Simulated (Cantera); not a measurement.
Premixed flame

A freely propagating, adiabatic, planar premixed flame of 8.93 % C₂H₄, 19.1 % O₂, 72.0 % N₂, unburnt at 723 K and 5.20 bar; mixture-averaged transport, grid criteria slope 0.08 and curve 0.16, no radiation.

Detailed kinetics in Cantera: GRI-Mech 3.0 (53 species, 325 reactions). GRI-Mech 3.0 was tuned for natural gas; its chemistry of ethylene as a main component is partial and can be far from experiment. Burning velocities carry a grid error of a few per cent, more on coarse grids.

```tsv
z (mm)	T (K)	u (m/s)	x C₂H₄	x O₂	x O	x NO	x OH	x CO₂
-0.141	723	2.91	0.0892	0.191	<1e-8	<1e-8	<1e-8	1.12e-8
-0.0942	723	2.92	0.0891	0.191	<1e-8	<1e-8	<1e-8	3.59e-7
-0.0707	725	2.93	0.0889	0.190	<1e-8	<1e-8	3.26e-8	2.37e-6
-0.0471	738	3.00	0.0881	0.188	5.18e-8	2.45e-8	9.13e-7	2.93e-5
-0.0236	932	3.86	0.0785	0.169	7.26e-6	6.54e-7	8.13e-5	0.000951
-0.0118	1309	5.54	0.0549	0.131	0.000113	3.16e-6	0.000525	0.00429
0	1742	7.57	0.0229	0.0827	0.000479	1.01e-5	0.00144	0.0107
0.0118	2056	9.08	0.00477	0.0459	0.000841	2.57e-5	0.00293	0.0187
0.0236	2235	9.93	0.000502	0.0239	0.00126	5.06e-5	0.00477	0.0270
0.0471	2350	10.4	1.69e-6	0.00728	0.00182	0.000102	0.00705	0.0411
0.0942	2399	10.6	<1e-8	0.00245	0.00157	0.000144	0.00709	0.0530
0.188	2444	10.7	<1e-8	0.00143	0.00103	0.000164	0.00600	0.0564
0.377	2488	10.9	<1e-8	0.000797	0.000561	0.000180	0.00462	0.0571
```
x: mole fraction of selected species; z is measured from the peak of heat release.

```json
{
 "laminar_burning_velocity": "291 cm/s",
 "thermal_thickness": "0.0471 mm",
 "peak x(O)": "0.00185",
 "peak x(OH)": "0.00735",
 "grid_points": "150"
}
```
